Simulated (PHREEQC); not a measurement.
HCl is added in steps, without added water, to 1 kg of water holding 0.037 mol NH4HF2, 6.1e-05 mol (NH4)2SiF6 and 3.6e-05 mol HBF4, at 20 °C. O2 is buffered at 0.21 atm. CO2 from the air is kept out. Solids allowed: Quartz. Others were left out.

Base run: PHREEQC, ion-association model, wateq4f.dat. Each further column changes one thing. The table gives F- (mol/kgw).

```
HCl added (mol)     base  0.00044 mol/kgw K2SiO3 added  diluted 100-fold with water  (NH4)2SiF6 from 6.1e-05 to 0.00061 mol/kgw  no solid may form
---------------  -------  ----------------------------  ---------------------------  ------------------------------------------  -----------------
0                 0.0343                        0.0344                     0.000583                                      0.0343             0.0343
0.0076            0.0273                        0.0274                      7.88e-5                                      0.0273             0.0273
0.0152            0.0207                        0.0208                      4.33e-5                                      0.0207             0.0207
0.019             0.0177                        0.0177                      3.57e-5                                      0.0177             0.0177
0.0266            0.0122                        0.0121                      2.67e-5                                      0.0122             0.0122
0.0342           0.00782                       0.00775                      2.15e-5                                     0.00783            0.00782
0.0418           0.00498                       0.00491                      1.81e-5                                     0.00500            0.00498
0.0494           0.00339                       0.00332                      1.57e-5                                     0.00340            0.00339
0.057            0.00250                       0.00245                      1.39e-5                                     0.00251            0.00250
0.0608           0.00220                       0.00215                      1.32e-5                                     0.00221            0.00220
0.0684           0.00178                       0.00174                      1.19e-5                                     0.00178            0.00178
0.076            0.00149                       0.00145                      1.09e-5                                     0.00150            0.00149
```

wateq4f.dat counts part of the HF as a dimer, H2F2, which phreeqc.dat doesn't know; its constant is uncertain. SiF6-2 is the database's only silicon fluoride. Real BF4- forms and hydrolyses slowly; the run takes it at equilibrium.
